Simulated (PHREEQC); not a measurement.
Part of a PHREEQC output (ion-association model, phreeqc.dat) (species under 1e-09 mol/kgw left out):

```
Initial solution 1.

-----------------------------Solution composition------------------------------

	Elements           Molality       Moles

	C(4)              1.785e-03   1.785e-03  Equilibrium with CO2(g)
	K                 2.820e-03   2.820e-03
	N(-3)             4.100e-03   4.100e-03
	P                 9.400e-04   9.400e-04
	Si                1.900e-05   1.900e-05

----------------------------Description of solution----------------------------

                                       pH  =   8.710      Charge balance
                                       pe  =   4.000
    Specific Conductance (µS/cm,  65°C)  = 915
                        Density (g/cm³)  =   0.98076
                               Volume (L)  =   1.02001
                        Activity of water  =   1.000
                 Ionic strength (mol/kgw)  =   4.792e-03
                       Mass of water (kg)  =   1.000e+00
                 Total alkalinity (eq/kg)  =   5.980e-03
                       Total CO2 (mol/kg)  =   1.785e-03
                       Temperature (°C)  =  65.00
                  Electrical balance (eq)  =   7.337e-18
 Percent error, 100*(Cat-|An|)/(Cat+|An|)  =   0.00
                               Iterations  =   7
                                  Total H  = 1.110285e+02
                                  Total O  = 5.551547e+01

----------------------------Distribution of species----------------------------

                                               Log       Log       Log    mole V
   Species          Molality    Activity  Molality  Activity     Gamma  cm³/mol

   OH-             6.994e-05   6.448e-05    -4.155    -4.191    -0.035     -4.03
   H+              2.096e-09   1.949e-09    -8.679    -8.710    -0.032      0.00
   H2O             5.551e+01   9.998e-01     1.744    -0.000     0.000     18.37
C(4)          1.785e-03
   HCO3-           1.698e-03   1.570e-03    -2.770    -2.804    -0.034     25.82
   CO3-2           8.088e-05   5.916e-05    -4.092    -4.228    -0.136     -6.57
   CO2             6.070e-06   6.077e-06    -5.217    -5.216     0.000     36.47
K             2.820e-03
   K+              2.816e-03   2.597e-03    -2.550    -2.586    -0.035      9.83
   KHPO4-          3.663e-06   3.388e-06    -5.436    -5.470    -0.034     36.01
N(-3)         4.100e-03
   NH3             3.124e-03   3.128e-03    -2.505    -2.505     0.000     24.73
   NH4+            9.756e-04   8.978e-04    -3.011    -3.047    -0.036     18.22
P             9.400e-04
   HPO4-2          9.171e-04   6.691e-04    -3.038    -3.175    -0.137      4.45
   H2PO4-          1.864e-05   1.724e-05    -4.730    -4.764    -0.034     32.04
   KHPO4-          3.663e-06   3.388e-06    -5.436    -5.470    -0.034     36.01
   PO4-3           6.462e-07   3.132e-07    -6.190    -6.504    -0.315    -27.81
Si            1.900e-05
   H4SiO4          1.527e-05   1.528e-05    -4.816    -4.816     0.000     49.88
   H3SiO4-         3.731e-06   3.442e-06    -5.428    -5.463    -0.035     27.89
   H2SiO4-2        1.285e-09   9.402e-10    -8.891    -9.027    -0.136     (0)

------------------------------Saturation indices-------------------------------

  Phase               SI** log IAP   log K(338 K,   1 atm)

  Chalcedony       -1.67     -4.82   -3.14  SiO2
  CO2(g)           -3.40     -5.22   -1.82  CO2	 Pressure   0.0 atm, phi 1.000
  H2(g)           -25.58    -28.72   -3.14  H2
  H2O(g)           -0.61     -0.00    0.61  H2O
  NH3(g)           -3.58     -2.50    1.08  NH3
  O2(g)           -20.47    -23.55   -3.08  O2
  Quartz           -1.35     -4.82   -3.46  SiO2
  SiO2(a)          -2.39     -4.82   -2.42  SiO2

**For a gas, SI = log10(fugacity). Fugacity = pressure * phi / 1 atm.
  For ideal gases, phi = 1.
```

### Question
What share of the C does its main species hold, and what mean charge does dissolved C carry?

### Answer
HCO3- holds 95 % of the C; over all its species the charge per C is -1.04.

This is a speciation only: nothing precipitates in the calculation. Away from 25 °C the constants follow the database's enthalpies or fits; those with neither stay at their 25 °C values. Rows of some solids may be left out of the saturation table. The pe isn't typed and stays at its default of 4, so the indices of metals, sulfur and redox gases mean little. Solids whose constants lack an enthalpy keep their 25 °C log K in the table.
